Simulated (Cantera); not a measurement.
A perfectly stirred reactor is fed with C₂H₆ : O₂ : N₂ = 1 : 7.29 : 27.4 (molar parts), at 3750 Torr; it is adiabatic with a 525 K inlet, and is followed from long to short residence time, starting on the burning branch (τ in s: 0.4, 0.093, 0.022, 0.005, 0.0012, 0.00027, 6.3e-05, 1.5e-05, 3.4e-06).

Model: GRI-Mech 3.0 (53 species, 325 reactions), integrated in Cantera.

```tsv
quantity	before	after
blow-out, bracketed by the residence times tried	burning at 1.20 ms, out at 0.270 ms	burning at 1.20 ms, out at 0.270 ms
x(C₂H₆) at τ = 0.400 s	4.59e-7	7.86e-7
x(O₂) at τ = 0.400 s	0.105	0.105
x(C₂H₂) at τ = 0.400 s	8.83e-7	8.93e-7
x(C₂H₄) at τ = 0.400 s	1.66e-6	2.51e-6
x(H) at τ = 0.400 s	2.18e-7	3.55e-6
x(C₂H₆) at τ = 1.20 ms	3.01e-5	4.21e-5
x(O₂) at τ = 1.20 ms	0.106	0.107
x(C₂H₂) at τ = 1.20 ms	7.51e-6	2.30e-6
x(C₂H₄) at τ = 1.20 ms	6.64e-5	3.38e-5
x(H) at τ = 1.20 ms	3.75e-5	0.000495
```

Name the change that produced these shifts.
A) inlet temperature 525 to 475 K
B) inlet temperature 525 to 698 K
C) pressure from 3750 Torr to 760 Torr
D) inlet temperature 525 to 675 K

C, pressure from 3750 Torr to 760 Torr
